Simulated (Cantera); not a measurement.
Input (Python, Cantera):

```python
import numpy as np
import cantera as ct

gas = ct.Solution("gri30.yaml")
gas.TP = 300, 56000
flame = ct.CounterflowDiffusionFlame(gas, width=0.02)
flame.fuel_inlet.X, flame.fuel_inlet.T = {'C2H4': 1}, 400
flame.oxidizer_inlet.X, flame.oxidizer_inlet.T = {'O2': 0.2, 'N2': 0.8}, 600
flame.set_refine_criteria(ratio=3, slope=0.12, curve=0.24, prune=0.03)
show = ['OH', 'H', 'NO', 'CO', 'C2H2']

rows = []
print(f"{'mdot':>8s}{'a_max':>10s}{'a_mean':>10s}{'Tmax/K':>9s}" + "".join(f"{s:>11s}" for s in show) + "   (peak mole fractions)")
for i, mdot in enumerate([0.14, 0.2, 0.3, 0.43, 0.63, 0.92, 1.3]):  # kg/m2/s on the oxidiser side
    flame.oxidizer_inlet.mdot, flame.fuel_inlet.mdot = mdot, 1.1 * mdot
    flame.solve(loglevel=0, auto=(i == 0))
    if flame.T.max() < max(400, 600) + 100:
        print(f"{mdot:8.3g}  no burning solution found from the previous one")
        break
    dT = np.abs(np.gradient(flame.T, flame.grid))
    rows.append([flame.strain_rate("max"), flame.strain_rate("mean"), flame.T.max(),
                 *(flame.X[gas.species_index(s)].max() for s in show), max(dT[0], dT[-1]) / dT.max()])
    print(f"{mdot:8.3g}{rows[-1][0]:10.1f}{rows[-1][1]:10.1f}{rows[-1][2]:9.1f}" + "".join(f"{x:11.3e}" for x in rows[-1][3:-1]))
```

Output:

```
    mdot     a_max    a_mean   Tmax/K         OH          H         NO         CO       C2H2   (peak mole fractions)
    0.14     230.2      37.9   2163.5  9.098e-03  7.254e-03  3.921e-04  9.847e-02  8.910e-02
     0.2     317.2      54.2   2143.8  8.925e-03  7.611e-03  3.657e-04  9.661e-02  8.831e-02
     0.3     459.4      81.3   2126.8  8.802e-03  8.067e-03  3.363e-04  9.518e-02  8.756e-02
    0.43     636.9     116.5   2106.5  8.569e-03  8.410e-03  3.022e-04  9.386e-02  8.625e-02
    0.63     900.8     170.8   2084.0  8.294e-03  8.736e-03  2.625e-04  9.305e-02  8.453e-02
    0.92    1268.2     249.4   2055.8  7.902e-03  8.951e-03  2.177e-04  9.284e-02  8.196e-02
     1.3    1729.5     352.3   2024.7  7.431e-03  9.015e-03  1.745e-04  9.357e-02  7.866e-02
```

Detailed kinetics in Cantera: GRI-Mech 3.0 (53 species, 325 reactions). GRI-Mech 3.0 was tuned for natural gas; its chemistry of ethylene as a main component is partial and can be far from experiment. GRI-Mech 3.0 has no aromatics or soot, which form on the fuel side of real flames. The maximum strain rate includes the flame's own expansion and is several times the mean.
